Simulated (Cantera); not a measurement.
A freely propagating, adiabatic, planar premixed flame of C2H6 : O2 : N2 = 1 : 3.65 : 13.7 (molar parts), equivalence ratio 0.96, unburnt at 648 K and 6.02 atm; mixture-averaged transport, grid criteria slope 0.08 and curve 0.16, no radiation.

Cantera simulation using GRI-Mech 3.0 (53 species, 325 reactions); the numbers are that mechanism's predictions, not measurements. Burning velocities carry a grid error of a few per cent, more on coarse grids.

```csv
quantity,before,after
laminar burning velocity,105 cm/s,59.2 cm/s
thermal thickness,0.0639 mm,0.0934 mm
peak x(OH),0.00901,0.00248
peak x(CO),0.0553,0.0639
peak x(C2H2),0.00109,0.00234
```

**Question.** Name the change that produced these shifts.
A. inlet temperature 648 to 698 K
B. N2 13.7 to 17 parts
C. C2H6 1 to 1.3 parts
D. O2 3.65 to 2.8 parts

**Answer.** D, O2 3.65 to 2.8 parts
